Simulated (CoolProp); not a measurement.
A single-stage vapour-compression cycle with the fluid: evaporating at 240.15 K (dew point), condensing at 271.15 K (bubble point), superheat 5 K, subcooling 2 K, compressor efficiency 0.6, no pressure losses. The same conditions are run with several fluids, on thermodynamics alone (safety and materials aside).

Values from CoolProp's reference Helmholtz-energy equation of state of each fluid (trans-2-butene: Lemmon 2005; n-perfluorobutane: Gao 2022; chloromethane (R40): Thol 2014; dimethyl ether: Wu 2011; R1234ze(E): Thol 2016; R1123: Akasaka 2020).

Task: Rank trans-2-butene, n-perfluorobutane, chloromethane (R40), dimethyl ether, R1234ze(E), R1123 by cooling COP, highest first.

Result: trans-2-butene (4.26), dimethyl ether (4.21), R1234ze(E) (4.17), chloromethane (R40) (4.11), R1123 (3.99), n-perfluorobutane (3.90)

```csv
fluid,pressure ratio,discharge temperature (K),refrigerating effect (kJ/kg),volumetric capacity (kJ/m³)
trans-2-butene,4.03,306.6,379,238
n-perfluorobutane,4.25,271.8,79.8,226
chloromethane (R40),3.59,363.3,395,675
dimethyl ether,3.56,318.3,416,674
R1234ze(E),3.81,296.9,170,515
R1123,2.86,304.0,167,2620
```
